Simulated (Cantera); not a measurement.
Cantera with NASA thermochemical tables; ideal gases at 1 bar, condensed phases pure. Values are per mole of reaction as written; species without (g) are pure solids or liquids, kept so even where they would boil at 1 bar. ZrN: taken at fixed stoichiometry.

H2O(g) + 2 ZrN → 2 H(g) + N2O(g) + 2 Zr

```
T (K)  ΔH° (kJ)  ΔS° (J/K)  ΔG° (kJ)  log10 K  condensed phases
-----  --------  ---------  --------  -------  ----------------
2100          ?          ?         ?        ?     ZrN(s), Zr(β)
2175     1550.4      304.0     889.3   -21.36     ZrN(s), Zr(l)
2250     1551.2      304.3     866.5   -20.12     ZrN(s), Zr(l)
2325          ?          ?         ?        ?     ZrN(s), Zr(l)
2400          ?          ?         ?        ?     ZrN(s), Zr(l)
2475     1552.9      305.0     797.9   -16.84     ZrN(s), Zr(l)
```

**Question.** Some entries are withheld; supply them.

**Answer.** 
- 2100, ΔH° (kJ): 1508.0
- 2100, ΔS° (J/K): 284.0
- 2100, ΔG° (kJ): 911.6
- 2100, log10 K: -22.67
- 2325, ΔH° (kJ): 1551.8
- 2325, ΔS° (J/K): 304.6
- 2325, ΔG° (kJ): 843.6
- 2325, log10 K: -18.95
- 2400, ΔH° (kJ): 1552.4
- 2400, ΔS° (J/K): 304.8
- 2400, ΔG° (kJ): 820.8
- 2400, log10 K: -17.86
